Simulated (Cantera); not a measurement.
Cu + NH3 + CO (metals in furnace atmospheres)

Charge: 1 mol Cu, 0.12 mol NH3, 0.94 mol CO, equilibrated at 0.0100 bar.

Cantera equilibrium calculation (NASA polynomials, part measured and part estimated; ideal gas, pure solids and liquids). Candidate condensed phases: C, C6H6, C7H8, C8H18, Cu, CuO, Cu(OH)2, Cu2O, H2O; 139 gas species. Kinetics and transport are ignored.

```csv
T (K),x CO,x H2,x N2,x Cu,x CO2,x H,x H2O,x HCN,n C(graphite),n Cu(s),n Cu(l)
1073,0.796,0.153,0.0509,2.38e-8,0.000891,5.47e-8,0.000158,1.36e-6,0.00122,1.00,0
1123,0.796,0.153,0.0509,1.25e-7,0.000383,1.66e-7,8.01e-5,2.64e-6,0.000535,1.00,0
1173,0.796,0.153,0.0509,5.71e-7,0.000177,4.60e-7,4.31e-5,4.83e-6,0.000248,1.000,0
1223,0.796,0.153,0.0508,2.29e-6,8.73e-5,1.17e-6,2.44e-5,8.43e-6,0.000118,1.000,0
1273,0.797,0.153,0.0508,8.24e-6,4.56e-5,2.78e-6,1.45e-5,1.41e-5,0,1.000,0
1323,0.797,0.153,0.0508,2.68e-5,2.51e-5,6.19e-6,8.91e-6,2.26e-5,0,1.000,0
1373,0.797,0.153,0.0508,7.90e-5,1.95e-5,1.30e-5,7.70e-6,2.58e-5,0,0,1.000
1423,0.796,0.152,0.0508,0.000209,1.81e-5,2.59e-5,7.87e-6,2.50e-5,0,0,1.000
1473,0.796,0.152,0.0508,0.000517,1.70e-5,4.94e-5,8.04e-6,2.42e-5,0,0,0.999
1523,0.796,0.152,0.0508,0.00120,1.60e-5,9.02e-5,8.21e-6,2.35e-5,0,0,0.999
1573,0.794,0.152,0.0507,0.00265,1.51e-5,0.000159,8.36e-6,2.28e-5,0,0,0.997
```
x: gas mole fraction; n: condensed amount in mol.

From 1073 K to 1223 K the condensed part is C(graphite) + Cu(s). From 1273 K to 1323 K the condensed part is Cu(s). From 1373 K to 1573 K the condensed part is Cu(l). The main Cu-bearing gas is Cu throughout.
